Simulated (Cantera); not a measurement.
An adiabatic, constant-pressure homogeneous reactor starts with CH4 : O2 : N2 = 1 : 5.71 : 46.3 (molar parts), at 1775 K and 7500 Torr. Integrator tolerance rtol = 1e-08.

Computed with Cantera and GRI-Mech 3.0 (53 species, 325 reactions).

What does this change do: N2 46.3 to 62 parts?


```
quantity                                                            before                                    after
---------------------------------  ---------------------------------------  ---------------------------------------
time of steepest temperature rise                                  27.6 µs                                  33.1 µs
temperature at 5.00 s                                               2162 K                                   2079 K
equilibrium temperature                                             2162 K                                   2079 K
x(CH4) at 5.00 s                     <1e-12 (gas-phase equilibrium <1e-12)    <1e-12 (gas-phase equilibrium <1e-12)
x(O2) at 5.00 s                      0.0662 (gas-phase equilibrium 0.0662)    0.0513 (gas-phase equilibrium 0.0513)
x(CH2O) at 5.00 s                    <1e-12 (gas-phase equilibrium <1e-12)    <1e-12 (gas-phase equilibrium <1e-12)
x(NO) at 5.00 s                    0.00685 (gas-phase equilibrium 0.00685)  0.00500 (gas-phase equilibrium 0.00500)
x(H2O2) at 5.00 s                  9.23e-8 (gas-phase equilibrium 9.23e-8)  4.92e-8 (gas-phase equilibrium 4.92e-8)
x(HCN) at 5.00 s                     <1e-12 (gas-phase equilibrium <1e-12)    <1e-12 (gas-phase equilibrium <1e-12)
```
